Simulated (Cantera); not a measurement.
Reactions in the system Cs-H-O

Standard-state values (1 bar) from the NASA 1993 polynomials, evaluated with Cantera. Values are per mole of reaction as written; species without (g) are pure solids or liquids, kept so even where they would boil at 1 bar.

2 Cs(g) + H2O2(g) = 2 CsOH

```
T (K)  ΔH° (kJ)  ΔS° (J/K)  ΔG° (kJ)  log10 K  condensed phases
-----  --------  ---------  --------  -------  ----------------
300      -850.0     -387.9    -733.7   127.74           CsOH(s)
1225     -768.2     -252.6    -458.7    19.56           CsOH(l)
1275     -765.4     -250.4    -446.1    18.28           CsOH(l)
1325     -762.6     -248.3    -433.6    17.09           CsOH(l)
1375     -759.9     -246.2    -421.3    16.00           CsOH(l)
1425     -757.1     -244.3    -409.0    14.99           CsOH(l)
1475     -754.5     -242.5    -396.8    14.05           CsOH(l)
1525     -751.8     -240.7    -384.8    13.18           CsOH(l)
```
